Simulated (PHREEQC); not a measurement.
Part of a PHREEQC output (Pitzer model, pitzer.dat) (species under 1e-09 mol/kgw left out):

```
Initial solution 1.

-----------------------------Solution composition------------------------------

	Elements           Molality       Moles

	C(4)              1.200e+00   1.200e+00
	Na                2.400e+00   2.400e+00

----------------------------Description of solution----------------------------

                                       pH  =  11.272      Charge balance
                                       pe  =   4.000
    Specific Conductance (µS/cm,  55°C)  = 139703
                        Density (g/cm³)  =   1.10075
                               Volume (L)  =   1.02430
                        Activity of water  =   0.953
                 Ionic strength (mol/kgw)  =   3.583e+00
                       Mass of water (kg)  =   1.000e+00
                 Total alkalinity (eq/kg)  =   2.400e+00
                       Total CO2 (mol/kg)  =   1.200e+00
                       Temperature (°C)  =  55.00
                  Electrical balance (eq)  =  -8.289e-12
 Percent error, 100*(Cat-|An|)/(Cat+|An|)  =  -0.00
                               Iterations  =  17
                         Gamma iterations  =   4
                      Osmotic coefficient  =   0.73653
                         Density of water  =   0.98569
                                  Total H  = 1.110464e+02
                                  Total O  = 5.912322e+01

----------------------------Distribution of species----------------------------

                                                    MacInnes  MacInnes
                                MacInnes       Log       Log       Log    mole V
   Species          Molality    Activity  Molality  Activity     Gamma  cm³/mol

   OH-             1.700e-02   1.304e-02    -1.769    -1.885    -0.115      2.38
   H2O             5.551e+01   9.531e-01     1.744    -0.021     0.000     18.28
C(4)          1.200e+00
   CO3-2           1.183e+00   6.743e-02     0.073    -1.171    -1.244      5.28
   HCO3-           1.700e-02   5.304e-03    -1.769    -2.275    -0.506     32.32
   CO2             3.736e-08   5.618e-08    -7.428    -7.250     0.177     35.92
Na            2.400e+00
   Na+             2.400e+00   1.122e+00     0.380     0.050    -0.330      1.23

------------------------------Saturation indices-------------------------------

  Phase               SI** log IAP   log K(328 K,   1 atm)

  CO2(g)           -5.50     -7.25   -1.75  CO2
  H2O(g)           -0.83     -0.02    0.81  H2O
  Nahcolite        -1.65    -12.39  -10.74  NaHCO3
  Natron           -0.45     -1.28   -0.82  Na2CO3:10H2O
  Trona            -2.12    -13.51  -11.38  Na3H(CO3)2:2H2O

**For a gas, SI = log10(fugacity). Fugacity = pressure * phi / 1 atm.
  For ideal gases, phi = 1.
```

Task: What share of the C does its main species hold, and what mean charge does dissolved C carry?

Result: CO3-2 holds 99 % of the C; over all its species the charge per C is -1.99.

Precipitation was switched off in this run. Species that the database lacks are ignored. In brines, pH and single-ion activities rest on the MacInnes convention. At this temperature some constants are extrapolated from 25 °C, and those without enthalpy data are left unchanged. Rows of some solids may be left out of the saturation table. The pe isn't typed and stays at its default of 4, so the indices of metals, sulfur and redox gases mean little. Solids whose constants lack an enthalpy keep their 25 °C log K in the table.
